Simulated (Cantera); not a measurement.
Charge: 1 mol C2H6, 0.14 mol O2, 4.3 mol N2, equilibrated at 1748.15 K.

Cantera equilibrium calculation (NASA polynomials, part measured and part estimated; ideal gas, pure solids and liquids). Candidate condensed phases: C, C6H6, C7H8, C8H18, H2O; 136 gas species. Rates play no part.

Task: At 1.60 mbar, list the 4 most abundant gas species with their mole fractions, and the condensed phases.

Result: N2 0.565, H2 0.392, CO 0.0369, H 0.00358. Condensed: C(graphite).
